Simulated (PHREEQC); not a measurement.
PHREEQC input (ion-association model, phreeqc.dat):

```
SOLUTION 1
  temp 35
  units mmol/kgw
  pH 7 charge
  F 3.4
  N(-3) 1.7
END
```

Output (species under 1e-10 mol/kgw left out):

```
Initial solution 1.

-----------------------------Solution composition------------------------------

	Elements           Molality       Moles

	F                 3.400e-03   3.400e-03
	N(-3)             1.700e-03   1.700e-03

----------------------------Description of solution----------------------------

                                       pH  =   3.435      Charge balance
                                       pe  =   4.000
    Specific Conductance (µS/cm,  35°C)  = 447
                        Density (g/cm³)  =   0.99408
                               Volume (L)  =   1.00605
                        Activity of water  =   1.000
                 Ionic strength (mol/kgw)  =   2.085e-03
                       Mass of water (kg)  =   1.000e+00
                 Total alkalinity (eq/kg)  =  -1.700e-03
                       Temperature (°C)  =  35.00
                  Electrical balance (eq)  =   1.310e-12
 Percent error, 100*(Cat-|An|)/(Cat+|An|)  =   0.00
                               Iterations  =   7
                                  Total H  = 1.110209e+02
                                  Total O  = 5.550622e+01

----------------------------Distribution of species----------------------------

                                               Log       Log       Log    mole V
   Species          Molality    Activity  Molality  Activity     Gamma  cm³/mol

   H+              3.855e-04   3.674e-04    -3.414    -3.435    -0.021      0.00
   H2O             5.551e+01   9.999e-01     1.744    -0.000     0.000     18.12
F             3.400e-03
   F-              2.074e-03   1.970e-03    -2.683    -2.706    -0.023     -1.28
   HF              1.303e-03   1.304e-03    -2.885    -2.885     0.000     12.90
   HF2-            1.108e-05   1.052e-05    -4.956    -4.978    -0.022     22.42
N(-3)         1.700e-03
   NH4+            1.700e-03   1.613e-03    -2.770    -2.792    -0.023     18.20
   NH3             4.948e-09   4.950e-09    -8.306    -8.305     0.000     24.72

------------------------------Saturation indices-------------------------------

  Phase               SI** log IAP   log K(308 K,   1 atm)

  H2(g)           -14.94    -18.06   -3.12  H2
  H2O(g)           -1.26     -0.00    1.26  H2O
  NH3(g)           -9.90     -8.31    1.60  NH3
  O2(g)           -50.18    -53.13   -2.96  O2

**For a gas, SI = log10(fugacity). Fugacity = pressure * phi / 1 atm.
  For ideal gases, phi = 1.
```

No solid was allowed to form. Rows of some solids may be left out of the saturation table. The pe isn't typed and stays at its default of 4, so the indices of metals, sulfur and redox gases mean little. Solids whose constants lack an enthalpy keep their 25 °C log K in the table.
